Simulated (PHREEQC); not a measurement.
Predominance of Fe at 25 °C: total Fe 3e-06 mol/kgw, in an inert sodium salt; pH is set by adding NaOH or an inert acid, and the ionic strength runs from 0.0010 to 0.14 mol/kgw over the map. No CO2 enters from the air. The second axis is pe, inside the stability field of water, with full redox equilibrium. Solids allowed: Hematite, Magnetite. Others were left out.  Each point names the form that holds most of the Fe.

Equilibrium calculation in PHREEQC: ion-association model, wateq4f.dat.

Problem. At pe = 9, how does the predominant form change with pH (grid from 1 to 11, step 1)?

Solution. Fe+2 at pH 1 to 2; Hematite (solid) at pH 3 to 11.

Problem. At pe = -2, how does the predominant form change with pH (grid from 3 to 13, step 1)?

Solution. Fe+2 at pH 3 to 6; Hematite (solid) at pH 7 to 13.

Phases and species missing from the database can't appear, and slow reactions may keep a real system off this map.  Solid Fe(OH)2 and iron metal are not in the database.
